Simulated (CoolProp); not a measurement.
The fluid at 241.25 K and 2.54 MPa flows at 0.089 m/s in a round tube of 1 mm bore and 1.5 µm roughness, fully developed (64/Re and Nu = 3.66 if laminar; Colebrook and Gnielinski if turbulent). The same conditions are run with several fluids, on thermodynamics alone (safety and materials aside).

Model: reference Helmholtz-energy equation of state of each fluid (C2F6 (R116): Lemmon 2006; R125: Lemmon 2005; R1234yf: Lemmon 2022; R227EA: Lemmon 2016; R22: Kamei 1995), in CoolProp.

Task: Rank C2F6 (R116), R125, R1234yf, R227EA, R22 by Reynolds number, highest first.

Result: C2F6 (R116) (603), R22 (472), R125 (391), R1234yf (364), R227EA (267)

```json
[
 {"fluid": "C2F6 (R116)", "Darcy friction factor": "0.106", "pressure drop (Pa/m)": "585", "heat-transfer coefficient (W/(m² K))": "218", "mass flow (kg/h)": "0.350"},
 {"fluid": "R125", "Darcy friction factor": "0.164", "pressure drop (Pa/m)": "949", "heat-transfer coefficient (W/(m² K))": "312", "mass flow (kg/h)": "0.368"},
 {"fluid": "R1234yf", "Darcy friction factor": "0.176", "pressure drop (Pa/m)": "888", "heat-transfer coefficient (W/(m² K))": "306", "mass flow (kg/h)": "0.321"},
 {"fluid": "R227EA", "Darcy friction factor": "0.240", "pressure drop (Pa/m)": "1520", "heat-transfer coefficient (W/(m² K))": "275", "mass flow (kg/h)": "0.404"},
 {"fluid": "R22", "Darcy friction factor": "0.136", "pressure drop (Pa/m)": "746", "heat-transfer coefficient (W/(m² K))": "406", "mass flow (kg/h)": "0.349"}
]
```

Transport values come from each fluid's own correlations; those of C2F6 (R116), R1234yf, R227EA, R22 are estimates that may be off by 10 % or more.
